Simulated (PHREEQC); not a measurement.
Part of a PHREEQC output (ion-association model, phreeqc.dat) (species under 1e-09 mol/kgw left out):

```
Initial solution 1.

-----------------------------Solution composition------------------------------

	Elements           Molality       Moles

	Cl                8.320e-01   8.320e-01
	Cu(2)             2.900e-01   2.900e-01
	Fe(3)             8.400e-02   8.400e-02

----------------------------Description of solution----------------------------

                                       pH  =   2.285      Charge balance
                                       pe  =   4.000
    Specific Conductance (µS/cm,  25°C)  = 42517
                        Density (g/cm³)  =   1.04181
                               Volume (L)  =   1.01049
                        Activity of water  =   0.982
                 Ionic strength (mol/kgw)  =   9.402e-01
                       Mass of water (kg)  =   1.000e+00
                 Total alkalinity (eq/kg)  =  -1.680e-01
                       Temperature (°C)  =  25.00
                  Electrical balance (eq)  =  -7.935e-12
 Percent error, 100*(Cat-|An|)/(Cat+|An|)  =  -0.00
                               Iterations  =  14
                                  Total H  = 1.110264e+02
                                  Total O  = 5.551318e+01

----------------------------Distribution of species----------------------------

                                               Log       Log       Log    mole V
   Species          Molality    Activity  Molality  Activity     Gamma  cm³/mol

   H+              6.966e-03   5.189e-03    -2.157    -2.285    -0.128      0.00
   H2O             5.551e+01   9.825e-01     1.744    -0.008     0.000     18.07
Cl            8.320e-01
   Cl-             6.495e-01   3.974e-01    -0.187    -0.401    -0.213     18.92
   CuCl+           7.604e-02   4.609e-02    -1.119    -1.336    -0.217      2.28
   FeCl+2          4.571e-02   7.889e-03    -1.340    -2.103    -0.763     (0)
   FeCl2+          2.173e-02   1.400e-02    -1.663    -1.854    -0.191     (0)
   CuCl2           7.922e-03   9.836e-03    -2.101    -2.007     0.094     31.02
   FeCl3           4.482e-04   5.565e-04    -3.349    -3.255     0.094     (0)
   CuCl3-          2.288e-05   1.387e-05    -4.640    -4.858    -0.217     (0)
   CuCl4-2         1.601e-07   2.762e-08    -6.796    -7.559    -0.763     (0)
Cu(2)         2.900e-01
   Cu+2            2.060e-01   4.309e-02    -0.686    -1.366    -0.680    -25.15
   CuCl+           7.604e-02   4.609e-02    -1.119    -1.336    -0.217      2.28
   CuCl2           7.922e-03   9.836e-03    -2.101    -2.007     0.094     31.02
   CuCl3-          2.288e-05   1.387e-05    -4.640    -4.858    -0.217     (0)
   CuCl4-2         1.601e-07   2.762e-08    -6.796    -7.559    -0.763     (0)
   CuOH+           1.346e-07   8.158e-08    -6.871    -7.088    -0.217     (0)
   Cu2(OH)2+2      7.819e-09   2.912e-09    -8.107    -8.536    -0.429     (0)
Fe(3)         8.400e-02
   FeCl+2          4.571e-02   7.889e-03    -1.340    -2.103    -0.763     (0)
   FeCl2+          2.173e-02   1.400e-02    -1.663    -1.854    -0.191     (0)
   Fe+3            9.309e-03   6.574e-04    -2.031    -3.182    -1.151     (0)
   FeOH+2          4.656e-03   8.036e-04    -2.332    -3.095    -0.763     (0)
   Fe2(OH)2+4      9.031e-04   1.738e-05    -3.044    -4.760    -1.716     (0)
   FeCl3           4.482e-04   5.565e-04    -3.349    -3.255     0.094     (0)
   Fe3(OH)4+5      8.770e-05   1.829e-07    -4.057    -6.738    -2.681     (0)
   Fe(OH)2+        7.657e-05   5.038e-05    -4.116    -4.298    -0.182     (0)

------------------------------Saturation indices-------------------------------

  Phase               SI** log IAP   log K(298 K,   1 atm)

  Fe(OH)3(a)       -1.24      3.65    4.89  Fe(OH)3
  Goethite          4.66      3.66   -1.00  FeOOH
  H2(g)           -12.62    -15.72   -3.10  H2
  H2O(g)           -1.51     -0.01    1.50  H2O
  Hematite         11.33      7.32   -4.01  Fe2O3
  O2(g)           -58.06    -60.96   -2.89  O2

**For a gas, SI = log10(fugacity). Fugacity = pressure * phi / 1 atm.
  For ideal gases, phi = 1.
```

Task: What share of the Cl does its main species hold, and what mean charge does dissolved Cl carry?

Result: Cl- holds 78 % of the Cl; over all its species the charge per Cl is -0.55.

This is a speciation only: nothing precipitates in the calculation. Examples of supersaturated solids here: Hematite (slow to form), Goethite (slow to form). Others may be too. The ionic strength is past about 0.7 mol/kgw, beyond the range of this activity model, so the values are rough. Rows of some solids may be left out of the saturation table. The pe isn't typed and stays at its default of 4, so the indices of metals, sulfur and redox gases mean little. The printed conductance leaves out ions that have no diffusion coefficient in the database.
